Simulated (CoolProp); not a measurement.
The fluid at 298.15 K and 1.77 MPa (gas) is heated at constant pressure to 375.5 K. The same conditions are run with several fluids, on thermodynamics alone (safety and materials aside).

Model: reference Helmholtz-energy equation of state of each fluid (hydrogen chloride: Thol 2018; CF4 (R14): Platzer 1990; nitrous oxide: Lemmon 2006; CHF3 (R23): Penoncello 2003; dry air: Lemmon 2000), in CoolProp. The equations of Platzer and Polt are older, rougher fits. Blends and air are pseudo-pure fits.

### Question
Rank hydrogen chloride, CF4 (R14), nitrous oxide, CHF3 (R23), dry air by heat (kJ/kg), highest first.

### Answer
dry air (79.6), nitrous oxide (78.0), hydrogen chloride (72.8), CHF3 (R23) (69.1), CF4 (R14) (60.3)

| fluid | final density (kg/m³) |
|---|---|
| hydrogen chloride | 21.8 |
| CF4 (R14) | 51.1 |
| nitrous oxide | 26.1 |
| CHF3 (R23) | 42.2 |
| dry air | 16.4 |
